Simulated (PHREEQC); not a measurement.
Part of a PHREEQC output (ion-association model, phreeqc.dat) (species under 1e-09 mol/kgw left out):

```
Initial solution 1.

-----------------------------Solution composition------------------------------

	Elements           Molality       Moles

	Cl                1.900e-03   1.900e-03
	Cu(2)             1.600e-01   1.600e-01
	Na                1.900e-03   1.900e-03
	S(6)              1.639e-01   1.639e-01

----------------------------Description of solution----------------------------

                                       pH  =   2.688      Charge balance
                                       pe  =   4.000
    Specific Conductance (µS/cm,  25°C)  = 13009
                        Density (g/cm³)  =   1.02242
                               Volume (L)  =   1.00353
                        Activity of water  =   0.996
                 Ionic strength (mol/kgw)  =   3.184e-01
                       Mass of water (kg)  =   1.000e+00
                 Total alkalinity (eq/kg)  =  -7.800e-03
                       Temperature (°C)  =  25.00
                  Electrical balance (eq)  =  -3.911e-13
 Percent error, 100*(Cat-|An|)/(Cat+|An|)  =  -0.00
                               Iterations  =   9
                                  Total H  = 1.110202e+02
                                  Total O  = 5.616182e+01

----------------------------Distribution of species----------------------------

                                               Log       Log       Log    mole V
   Species          Molality    Activity  Molality  Activity     Gamma  cm³/mol

   H+              2.627e-03   2.049e-03    -2.580    -2.688    -0.108      0.00
   H2O             5.551e+01   9.958e-01     1.744    -0.002     0.000     18.07
Cl            1.900e-03
   Cl-             1.792e-03   1.221e-03    -2.747    -2.913    -0.167     18.56
   CuCl+           1.080e-04   7.384e-05    -3.966    -4.132    -0.165      1.34
   CuCl2           4.499e-08   4.842e-08    -7.347    -7.315     0.032     31.02
Cu(2)         1.600e-01
   CuSO4           8.107e-02   8.723e-02    -1.091    -1.059     0.032     13.09
   Cu+2            7.883e-02   2.247e-02    -1.103    -1.648    -0.545    -25.61
   CuCl+           1.080e-04   7.384e-05    -3.966    -4.132    -0.165      1.34
   CuOH+           1.597e-07   1.092e-07    -6.797    -6.962    -0.165     (0)
   CuCl2           4.499e-08   4.842e-08    -7.347    -7.315     0.032     31.02
   Cu2(OH)2+2      1.813e-08   5.216e-09    -7.742    -8.283    -0.541     (0)
Na            1.900e-03
   Na+             1.733e-03   1.262e-03    -2.761    -2.899    -0.138     -0.79
   NaSO4-          1.674e-04   1.202e-04    -3.776    -3.920    -0.144     18.68
S(6)          1.639e-01
   CuSO4           8.107e-02   8.723e-02    -1.091    -1.059     0.032     13.09
   SO4-2           7.749e-02   1.901e-02    -1.111    -1.721    -0.610     16.52
   HSO4-           5.173e-03   3.789e-03    -2.286    -2.422    -0.135     40.75
   NaSO4-          1.674e-04   1.202e-04    -3.776    -3.920    -0.144     18.68

------------------------------Saturation indices-------------------------------

  Phase               SI** log IAP   log K(298 K,   1 atm)

  H2(g)           -13.43    -16.53   -3.10  H2
  H2O(g)           -1.50     -0.00    1.50  H2O
  Halite           -7.38     -5.81    1.57  NaCl
  O2(g)           -56.44    -59.33   -2.89  O2

**For a gas, SI = log10(fugacity). Fugacity = pressure * phi / 1 atm.
  For ideal gases, phi = 1.
```

Question: What share of the Na does its main species hold, and what mean charge does dissolved Na carry?

Answer: Na+ holds 91 % of the Na; over all its species the charge per Na is 0.82.

No solid was allowed to form. Species that the database lacks are ignored. Rows of some solids may be left out of the saturation table. The pe isn't typed and stays at its default of 4, so the indices of metals, sulfur and redox gases mean little.
